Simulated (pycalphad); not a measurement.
CALPHAD calculation (pycalphad, COST 507 light-alloy database (1999)), 1 atm. The database dates from 1999; later assessments differ in places, in temperatures and in the compounds included. The system is extrapolated from its subsystems; higher-order compounds may be missing. Amounts are mole fractions of atoms.

Question: Give the equilibrium state of Mg-4.46Mn-12.8Si (at.%) at 677 °C.

Answer: 
```
T = 950.00 K, P = 101325 Pa, N = 1 mol of atoms
G = -49146 J/mol, H = 15882 J/mol, S = 68.45 J/(mol K)  (SER reference)
chemical potentials (J/mol): Mg -43536, Mn -58514, Si -82145
phase             fraction      x(Mg)      x(Mn)      x(Si)
LIQUID              0.6638     0.9784     0.0020     0.0196
MG2SI               0.2669     0.6667       none     0.3333
MN5SI3              0.0693       none     0.6250     0.3750
```

Question: Give the equilibrium state of Mg-4.46Mn-12.8Si (at.%) at 627 °C.

Answer: HCP_A3, fraction 0.625, with 0.14 Mn, <0.01 Si at.%; MG2SI, fraction 0.305, with no Mn, 33.3 Si at.%; MN5SI3, fraction 0.070, with 62.5 Mn, 37.5 Si at.%.

Database names, with the compositions (at.%) that they take in these runs: MN5SI3: Mn 62 Si 38; MG2SI: Mg 67 Si 33. HCP_A3 is hcp. An entry "none" or "no" means that the model of the phase leaves that element out.
